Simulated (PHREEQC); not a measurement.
PHREEQC input (ion-association model, wateq4f.dat):

```
SOLUTION 1
  temp 25
  units mol/kgw
  pH 7 charge
  N(5) 0.36
  Cu(2) 0.18
  Cl 0.0029
  Na 0.0029
END
```

Output (species under 1e-10 mol/kgw left out):

```
Initial solution 1.

-----------------------------Solution composition------------------------------

	Elements           Molality       Moles

	Cl                2.900e-03   2.900e-03
	Cu(2)             1.800e-01   1.800e-01
	N(5)              3.600e-01   3.600e-01
	Na                2.900e-03   2.900e-03

----------------------------Description of solution----------------------------

                                       pH  =   4.109      Charge balance
                                       pe  =   4.000
                        Activity of water  =   0.991
                 Ionic strength (mol/kgw)  =   5.422e-01
                       Mass of water (kg)  =   1.000e+00
                 Total alkalinity (eq/kg)  =   1.612e-13
                       Temperature (°C)  =  25.00
                  Electrical balance (eq)  =   1.786e-11
 Percent error, 100*(Cat-|An|)/(Cat+|An|)  =   0.00
                               Iterations  =   8
                                  Total H  = 1.110126e+02
                                  Total O  = 5.658632e+01

----------------------------Distribution of species----------------------------

                                               Log       Log       Log    mole V
   Species          Molality    Activity  Molality  Activity     Gamma  cm³/mol

   H+              1.020e-04   7.773e-05    -3.991    -4.109    -0.118      0.00
   OH-             2.038e-10   1.276e-10    -9.691    -9.894    -0.203     (0)
   H2O             5.551e+01   9.907e-01     1.744    -0.004     0.000     18.07
Cl            2.900e-03
   Cl-             2.597e-03   1.656e-03    -2.586    -2.781    -0.195     (0)
   CuCl+           3.030e-04   1.953e-04    -3.518    -3.709    -0.191     (0)
   CuCl2           1.533e-07   1.737e-07    -6.814    -6.760     0.054     (0)
Cu(2)         1.800e-01
   Cu+2            1.796e-01   4.380e-02    -0.746    -1.359    -0.613     (0)
   CuCl+           3.030e-04   1.953e-04    -3.518    -3.709    -0.191     (0)
   Cu2(OH)2+2      4.656e-05   1.364e-05    -4.332    -4.865    -0.533     (0)
   CuOH+           8.664e-06   5.582e-06    -5.062    -5.253    -0.191     (0)
   CuCl2           1.533e-07   1.737e-07    -6.814    -6.760     0.054     (0)
   Cu(OH)2         1.312e-07   1.487e-07    -6.882    -6.828     0.054     (0)
N(5)          3.600e-01
   NO3-            3.600e-01   2.181e-01    -0.444    -0.661    -0.218     (0)
Na            2.900e-03
   Na+             2.900e-03   2.052e-03    -2.538    -2.688    -0.150     (0)

------------------------------Saturation indices-------------------------------

  Phase               SI** log IAP   log K(298 K,   1 atm)

  Atacamite        -0.52      6.82    7.34  Cu2(OH)3Cl
  Cu(OH)2          -1.79      6.85    8.64  Cu(OH)2
  Cu2(OH)3NO3      -0.30      8.94    9.24  Cu2(OH)3NO3
  H2(g)           -16.22    -19.37   -3.15  H2
  H2O(g)           -1.51     -0.00    1.51  H2O
  Halite           -7.05     -5.47    1.58  NaCl
  Melanothallite  -10.65     -6.92    3.73  CuCl2
  O2(g)           -50.76    -53.65   -2.89  O2
  Tenorite         -0.76      6.86    7.62  CuO

**For a gas, SI = log10(fugacity). Fugacity = pressure * phi / 1 atm.
  For ideal gases, phi = 1.
```

Precipitation was switched off in this run. Rows of some solids may be left out of the saturation table. The pe isn't typed and stays at its default of 4, so the indices of metals, sulfur and redox gases mean little.
